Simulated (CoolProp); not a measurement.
A single-stage vapour-compression cycle with the fluid: evaporating at 220.15 K (dew point), condensing at 243.15 K (bubble point), superheat 8 K, subcooling 2 K, compressor efficiency 0.8, no pressure losses. The same conditions are run with several fluids, on thermodynamics alone (safety and materials aside).

The numbers come from the reference Helmholtz-energy equation of state of each fluid (R1234ze(E): Thol 2016; R404A: Lemmon 2003; hydrogen sulfide: Lemmon 2006; R115: Lemmon 2016; 1-butene: Lemmon 2005; R152A: Outcalt 1996) in CoolProp. Blends and air are pseudo-pure fits.

```tsv
fluid	cooling COP	pressure ratio	discharge temperature (K)	refrigerating effect (kJ/kg)	volumetric capacity (kJ/m³)
R1234ze(E)	7.12	3.50	263.8	194	206
R404A	6.78	2.99	266.3	184	680
hydrogen sulfide	6.81	2.63	304.3	504	1350
R115	7.06	2.87	255.9	116	505
1-butene	7.14	3.48	271.0	401	124
R152A	7.04	3.35	280.1	328	267
```
